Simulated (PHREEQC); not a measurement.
PHREEQC input (ion-association model, phreeqc.dat):

```
SOLUTION 1
  temp 25
  units mg/L
  pH 3.91
  pe 10.4
  Na 439
  K 28.1
  Ca 144
  Mg 200
  Cl 50
  S(6) 2090 as SO4
  F 1.07
  Zn 4.3
  Cu(2) 2.85
  N(5) 18.2 as NO3
END
```

Output (species under 1e-12 mol/kgw left out):

```
Initial solution 1.

-----------------------------Solution composition------------------------------

	Elements           Molality       Moles

	Ca                3.604e-03   3.604e-03
	Cl                1.415e-03   1.415e-03
	Cu(2)             4.498e-05   4.498e-05
	F                 5.649e-05   5.649e-05
	K                 7.208e-04   7.208e-04
	Mg                8.251e-03   8.251e-03
	N(5)              2.944e-04   2.944e-04
	Na                1.915e-02   1.915e-02
	S(6)              2.182e-02   2.182e-02
	Zn                6.598e-05   6.598e-05

----------------------------Description of solution----------------------------

                                       pH  =   3.910
                                       pe  =  10.400
    Specific Conductance (µS/cm,  25°C)  = 3520
                        Density (g/cm³)  =   0.99985
                               Volume (L)  =   1.00314
                        Activity of water  =   0.999
                 Ionic strength (mol/kgw)  =   5.708e-02
                       Mass of water (kg)  =   1.000e+00
                 Total alkalinity (eq/kg)  =  -2.576e-04
                       Temperature (°C)  =  25.00
                  Electrical balance (eq)  =  -1.346e-03
 Percent error, 100*(Cat-|An|)/(Cat+|An|)  =  -1.98
                               Iterations  =   5
                                  Total H  = 1.110127e+02
                                  Total O  = 5.559439e+01

----------------------------Distribution of species----------------------------

                                               Log       Log       Log    mole V
   Species          Molality    Activity  Molality  Activity     Gamma  cm³/mol

   H+              1.450e-04   1.230e-04    -3.839    -3.910    -0.071      0.00
   OH-             1.024e-10   8.220e-11    -9.990   -10.085    -0.096     -3.85
   H2O             5.551e+01   9.992e-01     1.744    -0.000     0.000     18.07
Ca            3.604e-03
   Ca+2            2.292e-03   1.046e-03    -2.640    -2.980    -0.341    -17.59
   CaSO4           1.310e-03   1.328e-03    -2.883    -2.877     0.006      7.50
   CaHSO4+         1.320e-06   1.074e-06    -5.880    -5.969    -0.090     (0)
   CaOH+           1.733e-12   1.410e-12   -11.761   -11.851    -0.090     (0)
Cl            1.415e-03
   Cl-             1.414e-03   1.139e-03    -2.849    -2.943    -0.094     18.27
   ZnCl+           6.086e-08   4.916e-08    -7.216    -7.308    -0.093    -13.96
   CuCl+           4.761e-08   3.846e-08    -7.322    -7.415    -0.093      0.85
   ZnCl2           5.789e-11   5.866e-11   -10.237   -10.232     0.006    102.03
   CuCl2           2.323e-11   2.353e-11   -10.634   -10.628     0.006     31.02
   ZnOHCl          4.848e-12   4.912e-12   -11.314   -11.309     0.006     (0)
Cu(2)         4.498e-05
   Cu+2            2.689e-05   1.254e-05    -4.570    -4.902    -0.331    -26.09
   CuSO4           1.803e-05   1.827e-05    -4.744    -4.738     0.006     13.09
   CuCl+           4.761e-08   3.846e-08    -7.322    -7.415    -0.093      0.85
   CuF+            9.812e-09   7.983e-09    -8.008    -8.098    -0.090     (0)
   CuOH+           1.261e-09   1.018e-09    -8.899    -8.992    -0.093     (0)
   CuCl2           2.323e-11   2.353e-11   -10.634   -10.628     0.006     31.02
   Cu(OH)2         1.705e-11   1.728e-11   -10.768   -10.762     0.006     (0)
   Cu2(OH)2+2      1.036e-12   4.538e-13   -11.985   -12.343    -0.358     (0)
F             5.649e-05
   F-              4.360e-05   3.499e-05    -4.361    -4.456    -0.096     -1.12
   HF              6.371e-06   6.455e-06    -5.196    -5.190     0.006     12.50
   MgF+            6.196e-06   5.036e-06    -5.208    -5.298    -0.090    -10.44
   NaF             3.003e-07   3.043e-07    -6.522    -6.517     0.006      7.26
   CuF+            9.812e-09   7.983e-09    -8.008    -8.098    -0.090     (0)
   ZnF+            9.736e-09   7.921e-09    -8.012    -8.101    -0.090     (0)
   HF2-            1.065e-09   8.665e-10    -8.973    -9.062    -0.090     22.26
K             7.208e-04
   K+              6.870e-04   5.524e-04    -3.163    -3.258    -0.095      9.18
   KSO4-           3.373e-05   2.770e-05    -4.472    -4.558    -0.086     34.30
Mg            8.251e-03
   Mg+2            4.647e-03   2.179e-03    -2.333    -2.662    -0.329    -21.28
   MgSO4           3.597e-03   3.645e-03    -2.444    -2.438     0.006      5.84
   MgF+            6.196e-06   5.036e-06    -5.208    -5.298    -0.090    -10.44
   MgOH+           7.736e-11   6.424e-11   -10.112   -10.192    -0.081     (0)
N(5)          2.944e-04
   NO3-            2.944e-04   2.346e-04    -3.531    -3.630    -0.099     29.69
Na            1.915e-02
   Na+             1.849e-02   1.511e-02    -1.733    -1.821    -0.088     -1.19
   NaSO4-          6.584e-04   5.407e-04    -3.181    -3.267    -0.086     15.59
   NaF             3.003e-07   3.043e-07    -6.522    -6.517     0.006      7.26
S(6)          2.182e-02
   SO4-2           1.606e-02   7.137e-03    -1.794    -2.146    -0.352     15.29
   MgSO4           3.597e-03   3.645e-03    -2.444    -2.438     0.006      5.84
   CaSO4           1.310e-03   1.328e-03    -2.883    -2.877     0.006      7.50
   NaSO4-          6.584e-04   5.407e-04    -3.181    -3.267    -0.086     15.59
   HSO4-           1.049e-04   8.537e-05    -3.979    -4.069    -0.090     40.47
   KSO4-           3.373e-05   2.770e-05    -4.472    -4.558    -0.086     34.30
   ZnSO4           2.647e-05   2.682e-05    -4.577    -4.572     0.006     21.71
   CuSO4           1.803e-05   1.827e-05    -4.744    -4.738     0.006     13.09
   Zn(SO4)2-2      3.551e-06   1.556e-06    -5.450    -5.808    -0.358    -11.94
   CaHSO4+         1.320e-06   1.074e-06    -5.880    -5.969    -0.090     (0)
Zn            6.598e-05
   Zn+2            3.589e-05   1.603e-05    -4.445    -4.795    -0.350    -24.82
   ZnSO4           2.647e-05   2.682e-05    -4.577    -4.572     0.006     21.71
   Zn(SO4)2-2      3.551e-06   1.556e-06    -5.450    -5.808    -0.358    -11.94
   ZnCl+           6.086e-08   4.916e-08    -7.216    -7.308    -0.093    -13.96
   ZnF+            9.736e-09   7.921e-09    -8.012    -8.101    -0.090     (0)
   ZnOH+           1.754e-10   1.427e-10    -9.756    -9.845    -0.090     (0)
   ZnCl2           5.789e-11   5.866e-11   -10.237   -10.232     0.006    102.03
   ZnOHCl          4.848e-12   4.912e-12   -11.314   -11.309     0.006     (0)

------------------------------Saturation indices-------------------------------

  Phase               SI** log IAP   log K(298 K,   1 atm)

  Fluorite         -1.29    -11.89  -10.60  CaF2
  Gypsum           -0.55     -5.13   -4.58  CaSO4:2H2O
  H2(g)           -28.67    -31.77   -3.10  H2
  H2O(g)           -1.50     -0.00    1.50  H2O
  Halite           -6.33     -4.76    1.57  NaCl
  O2(g)           -25.95    -28.84   -2.89  O2
  Sylvite          -7.10     -6.20    0.90  KCl
  Zn(OH)2(e)       -8.48      3.02   11.50  Zn(OH)2

**For a gas, SI = log10(fugacity). Fugacity = pressure * phi / 1 atm.
  For ideal gases, phi = 1.
```

No solid was allowed to form. Rows of some solids may be left out of the saturation table.
